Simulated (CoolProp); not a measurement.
Saturation properties of CF3OCH3 (HFE-143m) (Tc = 377.9 K, pc = 3.645 MPa, ω = 0.289).

Computed with CoolProp (reference Helmholtz-energy equation of state, Akasaka 2012).

```json
[
 {"T (K)": "271.4", "p (MPa)": "0.2411", "liquid density (kg/m³)": "1175", "vapour density (kg/m³)": "11.72", "liquid cp (kJ/(kg K))": "1.391"},
 {"T (K)": "279.7", "p (MPa)": "0.3219", "liquid density (kg/m³)": "1150", "vapour density (kg/m³)": "15.50", "liquid cp (kJ/(kg K))": "1.413"},
 {"T (K)": "288", "p (MPa)": "0.4219", "liquid density (kg/m³)": "1125", "vapour density (kg/m³)": "20.19", "liquid cp (kJ/(kg K))": "1.439"},
 {"T (K)": "296.3", "p (MPa)": "0.5439", "liquid density (kg/m³)": "1098", "vapour density (kg/m³)": "…", "liquid cp (kJ/(kg K))": "1.467"},
 {"T (K)": "304.6", "p (MPa)": "0.6906", "liquid density (kg/m³)": "1070", "vapour density (kg/m³)": "33.09", "liquid cp (kJ/(kg K))": "1.501"},
 {"T (K)": "312.9", "p (MPa)": "0.8651", "liquid density (kg/m³)": "1040", "vapour density (kg/m³)": "…", "liquid cp (kJ/(kg K))": "1.541"},
 {"T (K)": "321.2", "p (MPa)": "1.071", "liquid density (kg/m³)": "1008", "vapour density (kg/m³)": "52.44", "liquid cp (kJ/(kg K))": "1.590"},
 {"T (K)": "329.6", "p (MPa)": "…", "liquid density (kg/m³)": "973.3", "vapour density (kg/m³)": "65.73", "liquid cp (kJ/(kg K))": "1.654"},
 {"T (K)": "337.9", "p (MPa)": "…", "liquid density (kg/m³)": "935.3", "vapour density (kg/m³)": "82.07", "liquid cp (kJ/(kg K))": "1.738"},
 {"T (K)": "346.2", "p (MPa)": "1.913", "liquid density (kg/m³)": "892.5", "vapour density (kg/m³)": "102.8", "liquid cp (kJ/(kg K))": "1.857"}
]
```

Problem. Fill in the missing entries.

Solution. 
- 296.3, vapour density (kg/m³): 25.99
- 312.9, vapour density (kg/m³): 41.79
- 329.6, p (MPa): 1.314
- 337.9, p (MPa): 1.592

It boils at 249.6 K under 1 atm.
